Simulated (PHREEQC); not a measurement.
PHREEQC input (ion-association model, phreeqc.dat):

```
SOLUTION 1
  temp 20
  units mol/kgw
  pH 7 charge
  S(6) 0.25753
  Zn 0.24
  Mn(2) 0.00053
END
```

Output (species under 1e-08 mol/kgw left out):

```
Initial solution 1.

-----------------------------Solution composition------------------------------

	Elements           Molality       Moles

	Mn(2)             5.300e-04   5.300e-04
	S(6)              2.575e-01   2.575e-01
	Zn                2.400e-01   2.400e-01

----------------------------Description of solution----------------------------

                                       pH  =   1.968      Charge balance
                                       pe  =   4.000
    Specific Conductance (µS/cm,  20°C)  = 14938
                        Density (g/cm³)  =   1.03804
                               Volume (L)  =   1.00237
                        Activity of water  =   0.994
                 Ionic strength (mol/kgw)  =   4.830e-01
                       Mass of water (kg)  =   1.000e+00
                 Total alkalinity (eq/kg)  =  -3.400e-02
                       Temperature (°C)  =  20.00
                  Electrical balance (eq)  =  -1.691e-09
 Percent error, 100*(Cat-|An|)/(Cat+|An|)  =  -0.00
                               Iterations  =   9
                                  Total H  = 1.110464e+02
                                  Total O  = 5.653634e+01

----------------------------Distribution of species----------------------------

                                               Log       Log       Log    mole V
   Species          Molality    Activity  Molality  Activity     Gamma  cm³/mol

   H+              1.405e-02   1.077e-02    -1.852    -1.968    -0.115      0.00
   H2O             5.551e+01   9.941e-01     1.744    -0.003     0.000     18.05
Mn(2)         5.300e-04
   Mn+2            3.371e-04   8.583e-05    -3.472    -4.066    -0.594    -16.81
   MnSO4           1.929e-04   2.156e-04    -3.715    -3.666     0.048     24.92
S(6)          2.575e-01
   ZnSO4           8.128e-02   9.084e-02    -1.090    -1.042     0.048     22.58
   SO4-2           7.393e-02   1.556e-02    -1.131    -1.808    -0.677     16.19
   Zn(SO4)2-2      4.109e-02   1.195e-02    -1.386    -1.923    -0.536    -11.11
   HSO4-           1.995e-02   1.465e-02    -1.700    -1.834    -0.134     40.47
   MnSO4           1.929e-04   2.156e-04    -3.715    -3.666     0.048     24.92
Zn            2.400e-01
   Zn+2            1.176e-01   2.589e-02    -0.929    -1.587    -0.657    -23.94
   ZnSO4           8.128e-02   9.084e-02    -1.090    -1.042     0.048     22.58
   Zn(SO4)2-2      4.109e-02   1.195e-02    -1.386    -1.923    -0.536    -11.11

------------------------------Saturation indices-------------------------------

  Phase               SI** log IAP   log K(293 K,   1 atm)

  H2(g)           -11.98    -15.06   -3.09  H2
  H2O(g)           -1.64     -0.00    1.63  H2O
  Hausmannite     -50.76     11.53   62.29  Mn3O4
  Manganite       -19.51      5.83   25.34  MnOOH
  O2(g)           -61.05    -63.90   -2.85  O2
  Pyrochroite     -15.34     -0.14   15.20  Mn(OH)2
  Pyrolusite      -30.40     11.80   42.19  MnO2:H2O
  Zn(OH)2(e)       -9.16      2.34   11.50  Zn(OH)2

**For a gas, SI = log10(fugacity). Fugacity = pressure * phi / 1 atm.
  For ideal gases, phi = 1.
```

Precipitation was switched off in this run. Rows of some solids may be left out of the saturation table. The pe isn't typed and stays at its default of 4, so the indices of metals, sulfur and redox gases mean little. The printed conductance leaves out ions that have no diffusion coefficient in the database.
